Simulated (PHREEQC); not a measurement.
0.5 g of hydrous ferric oxide (600 m²/g; 0.2 weak and 0.005 strong sites per Fe, Dzombak-Morel constants, diffuse double layer) in 1 kg of water with 0.001 mol/kgw of an inert sodium salt and 2e-06 mol H3BO3 and 1.6e-05 mol NaAsO2, at 25 °C; the pH is set by adding NaOH or the inert anion's acid. No oxygen is let in. The system is closed to CO2. Nothing may precipitate in this run.

Model: ion-association model, wateq4f.dat, run in PHREEQC.

Task: Predict surface charge σ (C/m²), surface potential ψ (mV) at pH = 4.38, 4.75, 5.5, 9.25.

Result: 
```csv
pH,surface charge σ (C/m²),surface potential ψ (mV)
4.38,0.090,195
4.75,0.065,180
5.5,0.032,145
9.25,-0.006,-66
```

Species that the database lacks are ignored.
